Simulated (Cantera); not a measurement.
Source: NASA polynomial tables (part measured, part estimated), evaluated in Cantera. Values are per mole of reaction as written; species without (g) are pure solids or liquids, kept so even where they would boil at 1 bar.

### Question
Between 300 and 2048 K, where is each reaction favourable under standard conditions?
- 2 Li(g) + NO2(g) = Li2O + NO(g)

### Answer
- 2 Li(g) + NO2(g) = Li2O + NO(g): ΔG° is -780 kJ at 300 K and -355 kJ at 2048 K; it stays negative (K > 1). ΔH° is -754 kJ and ΔS° -195 J/K at 2048 K.
